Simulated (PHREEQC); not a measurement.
Synthetic water in mg/kgw, 15 °C, pH 2.82, pe 10: Na 1730; K 352; Ca 21.2; Mg 263; Cl 240; S(6) as SO4 5140; F 0.81; Cu(2) 106; Zn 15.3; Fe(3) 16.7.

Valence states are taken as typed.

All values are PHREEQC results (ion-association model, wateq4f.dat), not measurements.

### Question
Give the saturation index SI = log(IAP/K) of Gypsum (CaSO4:2H2O), Jarosite-Na (NaFe3(SO4)2(OH)6), Tenorite (CuO), Hematite (Fe2O3), Jarosite-K (KFe3(SO4)2(OH)6), Chalcanthite (CuSO4:5H2O), Fluorite (CaF2), before anything precipitates. Which could form?

### Answer
Gypsum -1.28; Jarosite-Na -1.40; Tenorite -5.86; Hematite +8.37; Jarosite-K +1.71; Chalcanthite -2.70; Fluorite -3.94. Supersaturated: Hematite, Jarosite-K. (pH 2.82.)

Fluoro complexes past AlF4- and FeF3 are missing from the database.
